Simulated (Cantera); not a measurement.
Source: NASA polynomial tables (part measured, part estimated), evaluated in Cantera. Values are per mole of reaction as written; species without (g) are pure solids or liquids, kept so even where they would boil at 1 bar.

2 OH(g) + Hg(g) → H₂O(g) + HgO

```csv
T (K),ΔH° (kJ),ΔS° (J/K),ΔG° (kJ),log10 K
375,-472.7,-283.5,-366.4,51.04
400,-472.7,-283.4,-359.3,46.92
425,___,___,___,___
450,-472.5,-282.9,-345.2,40.07
475,___,___,___,___
500,-472.2,-282.3,-331.0,34.58
```

Question: Complete the blanks.

Answer: 
- 425, ΔH° (kJ): -472.6
- 425, ΔS° (J/K): -283.2
- 425, ΔG° (kJ): -352.2
- 425, log10 K: 43.29
- 475, ΔH° (kJ): -472.4
- 475, ΔS° (J/K): -282.7
- 475, ΔG° (kJ): -338.1
- 475, log10 K: 37.18
